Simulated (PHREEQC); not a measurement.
A made-up water analysis in mmol/kgw, 25 °C, pH 2.16, pe 8.3: Na 88.8; K 1.16; Ca 4.4; Mg 1.59; Cl 21.8; S(6) 44.6; Zn 0.197; F 0.0645; Ni 2.51; Ba 0.02; Pb 0.192.

Cl is adjusted to close the charge balance.
Valence states are taken as typed.

Computed with PHREEQC (ion-association model, wateq4f.dat).

Each row changes one thing in this solution. Precipitation was switched off in this run.

```tsv
case	ionic strength (mol/kgw)	Na+ (mol/kgw)	SO4-2 (mol/kgw)	HSO4- (mol/kgw)	NaSO4- (mol/kgw)	Ca+2 (mol/kgw)	SI of Gypsum (CaSO4:2H2O)	SI of Anglesite (PbSO4)
as made	0.139	0.0848	0.0284	0.00845	0.00400	0.00261	-0.48	+1.04
Na from 88.8 to 266 mmol/kgw	0.313	0.257	0.0271	0.00644	0.00866	0.00320	-0.64	+0.68
all concentrations times 2 at the same typed pH	0.260	0.166	0.0547	0.0137	0.0121	0.00472	-0.11	+1.34
```

Some of these states are supersaturated (in Barite, Anglesite, for instance).
